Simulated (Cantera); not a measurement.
What does this Cantera script print?

```python
import numpy as np
import cantera as ct

gas_names = [...]  # 109 gases of nasa_gas.yaml made of C, Cl, H, Si
cond_names = """
    C(gr) C6H6(L) C7H8(L) C8H18(L),n-octa Si(cr) Si(L) SiC(b)
""".split()


# ... load() reads the species with a 1 bar reference pressure and builds the phases ...
atoms = {
    'SiH2Cl2': {'Si': 1, 'H': 2, 'CL': 2},
    'C2H4': {'C': 2, 'H': 4},
    'H2': {'H': 2},
}
top_T = {'C(gr)': 4500, 'SiC(b)': 3050}  # K; cautious upper limits of use, not melting points


# ... equilibrate(T, P, feed) seeds the gas with the atoms and calls Mixture.equilibrate('TP', solver="gibbs", rtol=1e-10, max_steps=50000) ...
results = []
P = 61000  # Pa
for T in [2275, 2300, 2325, 2350, 2375, 2400, 2425, 2450, 2475, 2500, 2525]:
    for m in [28, 32, 36, 41, 46, 52, 60, 68, 77, 87, 99, 110]:
        feed = {'SiH2Cl2': 1, 'C2H4': 0.14, 'H2': m}  # mol
        mix = equilibrate(T, P, feed)
        results.append((T, P, feed, dict(zip(mix.species_names, mix.species_moles))))

for T, P, feed, n in results:
    print(f"{T:7g} {feed['H2']:10.4g}  " + (" + ".join(c for c in cond_names if n.get(c, 0) > 1e-12) or "gas only"))
```

Result:

```
   2275         28  Si(L) + SiC(b)
   2275         32  Si(L) + SiC(b)
   2275         36  Si(L) + SiC(b)
   2275         41  Si(L) + SiC(b)
   2275         46  Si(L) + SiC(b)
   2275         52  Si(L) + SiC(b)
   2275         60  Si(L) + SiC(b)
   2275         68  Si(L) + SiC(b)
   2275         77  Si(L) + SiC(b)
   2275         87  Si(L) + SiC(b)
   2275         99  Si(L) + SiC(b)
   2275        110  Si(L) + SiC(b)
   2300         28  Si(L) + SiC(b)
   2300         32  Si(L) + SiC(b)
   2300         36  Si(L) + SiC(b)
   2300         41  Si(L) + SiC(b)
   2300         46  Si(L) + SiC(b)
   2300         52  Si(L) + SiC(b)
   2300         60  Si(L) + SiC(b)
   2300         68  Si(L) + SiC(b)
   2300         77  Si(L) + SiC(b)
   2300         87  Si(L) + SiC(b)
   2300         99  Si(L) + SiC(b)
   2300        110  Si(L) + SiC(b)
   2325         28  Si(L) + SiC(b)
   2325         32  Si(L) + SiC(b)
   2325         36  Si(L) + SiC(b)
   2325         41  Si(L) + SiC(b)
   2325         46  Si(L) + SiC(b)
   2325         52  Si(L) + SiC(b)
   2325         60  Si(L) + SiC(b)
   2325         68  Si(L) + SiC(b)
   2325         77  Si(L) + SiC(b)
   2325         87  Si(L) + SiC(b)
   2325         99  Si(L) + SiC(b)
   2325        110  Si(L) + SiC(b)
   2350         28  Si(L) + SiC(b)
   2350         32  Si(L) + SiC(b)
   2350         36  Si(L) + SiC(b)
   2350         41  Si(L) + SiC(b)
   2350         46  Si(L) + SiC(b)
   2350         52  Si(L) + SiC(b)
   2350         60  Si(L) + SiC(b)
   2350         68  Si(L) + SiC(b)
   2350         77  Si(L) + SiC(b)
   2350         87  Si(L) + SiC(b)
   2350         99  Si(L) + SiC(b)
   2350        110  Si(L) + SiC(b)
   2375         28  Si(L) + SiC(b)
   2375         32  Si(L) + SiC(b)
   2375         36  Si(L) + SiC(b)
   2375         41  Si(L) + SiC(b)
   2375         46  Si(L) + SiC(b)
   2375         52  Si(L) + SiC(b)
   2375         60  Si(L) + SiC(b)
   2375         68  Si(L) + SiC(b)
   2375         77  Si(L) + SiC(b)
   2375         87  Si(L) + SiC(b)
   2375         99  Si(L) + SiC(b)
   2375        110  Si(L) + SiC(b)
   2400         28  Si(L) + SiC(b)
   2400         32  Si(L) + SiC(b)
   2400         36  Si(L) + SiC(b)
   2400         41  Si(L) + SiC(b)
   2400         46  Si(L) + SiC(b)
   2400         52  Si(L) + SiC(b)
   2400         60  Si(L) + SiC(b)
   2400         68  Si(L) + SiC(b)
   2400         77  Si(L) + SiC(b)
   2400         87  Si(L) + SiC(b)
   2400         99  Si(L) + SiC(b)
   2400        110  Si(L) + SiC(b)
   2425         28  Si(L) + SiC(b)
   2425         32  Si(L) + SiC(b)
   2425         36  Si(L) + SiC(b)
   2425         41  Si(L) + SiC(b)
   2425         46  Si(L) + SiC(b)
   2425         52  Si(L) + SiC(b)
   2425         60  Si(L) + SiC(b)
   2425         68  Si(L) + SiC(b)
   2425         77  Si(L) + SiC(b)
   2425         87  Si(L) + SiC(b)
   2425         99  SiC(b)
   2425        110  SiC(b)
   2450         28  Si(L) + SiC(b)
   2450         32  Si(L) + SiC(b)
   2450         36  Si(L) + SiC(b)
   2450         41  Si(L) + SiC(b)
   2450         46  Si(L) + SiC(b)
   2450         52  Si(L) + SiC(b)
   2450         60  Si(L) + SiC(b)
   2450         68  Si(L) + SiC(b)
   2450         77  Si(L) + SiC(b)
   2450         87  SiC(b)
   2450         99  SiC(b)
   2450        110  SiC(b)
   2475         28  Si(L) + SiC(b)
   2475         32  Si(L) + SiC(b)
   2475         36  Si(L) + SiC(b)
   2475         41  Si(L) + SiC(b)
   2475         46  Si(L) + SiC(b)
   2475         52  Si(L) + SiC(b)
   2475         60  Si(L) + SiC(b)
   2475         68  SiC(b)
   2475         77  SiC(b)
   2475         87  SiC(b)
   2475         99  SiC(b)
   2475        110  gas only
   2500         28  Si(L) + SiC(b)
   2500         32  Si(L) + SiC(b)
   2500         36  Si(L) + SiC(b)
   2500         41  Si(L) + SiC(b)
   2500         46  Si(L) + SiC(b)
   2500         52  SiC(b)
   2500         60  SiC(b)
   2500         68  SiC(b)
   2500         77  SiC(b)
   2500         87  gas only
   2500         99  gas only
   2500        110  gas only
   2525         28  Si(L) + SiC(b)
   2525         32  Si(L) + SiC(b)
   2525         36  Si(L) + SiC(b)
   2525         41  Si(L) + SiC(b)
   2525         46  SiC(b)
   2525         52  SiC(b)
   2525         60  SiC(b)
   2525         68  gas only
   2525         77  gas only
   2525         87  gas only
   2525         99  gas only
   2525        110  gas only
```

These are equilibrium values from Cantera (NASA tables, ideal gas, pure condensed phases), not measurements of a reactor. Mutual solubility and eutectic melting of coexisting phases are not modelled. The tables' values for SiCl3 are old estimates.
